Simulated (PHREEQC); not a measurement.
A solution holds 0.008 mol/kgw KHCO3, 6.5e-05 mol/kgw Na2HPO4 and 0.00013 mol/kgw NaCl, at 20 °C and 500 atm. Closed to the air; pH follows from the charge balance.

Computed with PHREEQC (ion-association model, phreeqc.dat).

The pH is 8.07 and the ionic strength is 0.00840 mol/kgw. The specific conductance comes out as 822 µS/cm and the total alkalinity is 8.06 meq/kg.

```csv
species,molality,activity,log γ
K+,0.00800,0.00728,-0.041
HCO3-,0.00783,0.00715,-0.039
Na+,0.000258,0.000236,-0.040
Cl-,0.000130,0.000118,-0.041
CO3-2,8.68e-5,6.06e-5,-0.156
CO2,8.43e-5,8.45e-5,0.001
```

Precipitation was switched off in this run. Species that the database lacks are ignored. Under pressure, the constants of complexes without a molar volume in the database are unreliable.
